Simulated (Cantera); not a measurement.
## Thermodynamics of silicon carbide growth, feed Si(CH3)4 + H2

Feed: 1 mol Si(CH3)4, a varied amount of H2, held at 0.670 bar.

Equilibrium computed with Cantera from the NASA thermochemical tables; the gas is ideal and each condensed phase is pure. Candidate condensed phases: C, C6H6, C7H8, C8H18, Si, SiC; 87 gas species. Equilibrium is a limit: real reactors are often held back by kinetics, nucleation or transport.

Question: Map the stable condensed phases over T = 1700, 1750, 1800, 1850, 1900, 1950, 2000, 2050, 2100, 2150, 2200, 2250, 2300 K and n(H2) in mol = 9.3, 14, 20, 29, 42, 62, 90, 130, 190, 280, 410, 600, 870.

Answer: 
```
T in K \ n(H2) in mol
         9.3  14  20  29  42  62  90 130 190 280 410 600 870
   2300    A   A   A   A   A   A   A   A   A   A   B   B   B
   2250    A   A   A   A   A   A   A   A   A   A   A   B   B
   2200    A   A   A   A   A   A   A   A   A   A   A   B   B
   2150    A   A   A   A   A   A   A   A   A   A   A   A   B
   2100    A   A   A   A   A   A   A   A   A   A   A   A   A
   2050    A   A   A   A   A   A   A   A   A   A   A   A   A
   2000    A   A   A   A   A   A   A   A   A   A   A   A   A
   1950    A   A   A   A   A   A   A   A   A   A   A   A   A
   1900    A   A   A   A   A   A   A   A   A   A   A   A   A
   1850    A   A   A   A   A   A   A   A   A   A   A   A   A
   1800    A   A   A   A   A   A   A   A   A   A   A   A   A
   1750    A   A   A   A   A   A   A   A   A   A   A   A   A
   1700    A   A   A   A   A   A   A   A   A   A   A   A   A
```
A: C + SiC; B: SiC.
